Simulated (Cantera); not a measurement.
Charge: 1 mol CH4, 0.49 mol CO2, 0.17 mol N2, at 0.00670 bar.

Equilibrium computed with Cantera from the NASA thermochemical tables; the gas is ideal and each condensed phase is pure. Candidate condensed phases: C, C6H6, C7H8, C8H18, H2O; 136 gas species. Kinetics and transport are ignored. All values below are at 1348 K.

Base state: H2 0.635, CO 0.311, N2 0.0539, HCN 5.92e-5, H 2.25e-5, CH4 1.58e-5 (mole fractions); condensed: C(graphite).

Q: What changes in the equilibrium state with this change: CH4 replaced by acetone?

A: 
| species | before | after |
|---|---|---|
| H2 | 0.635 | 0.582 |
| CO | 0.311 | 0.384 |
| N2 | 0.0539 | 0.0330 |
| HCN | 5.92e-5 | 4.44e-5 |
| CH4 | 1.58e-5 | 1.33e-5 |
| H | 2.25e-5 | 2.16e-5 |
| C(graphite), mol | 0.510 | 1.51 |
The feed counts by its element totals alone.
